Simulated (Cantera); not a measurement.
A freely propagating, adiabatic, planar premixed flame of C2H4 : O2 : N2 = 1 : 3 : 11.3 (molar parts), unburnt at 598 K and 1.70 bar; mixture-averaged transport, grid criteria slope 0.08 and curve 0.16, no radiation.

Model: GRI-Mech 3.0 (53 species, 325 reactions), integrated in Cantera. GRI-Mech 3.0 was tuned for natural gas; its chemistry of ethylene as a main component is partial and can be far from experiment. Burning velocities carry a grid error of a few per cent, more on coarse grids.

Question: Predict: laminar burning velocity; thermal thickness; peak x(HO2); peak x(OH).

Answer: 
```
Property                     Value
------------------------  --------
laminar burning velocity  244 cm/s
thermal thickness         0.143 mm
peak x(HO2)               0.000991
peak x(OH)                  0.0119
```
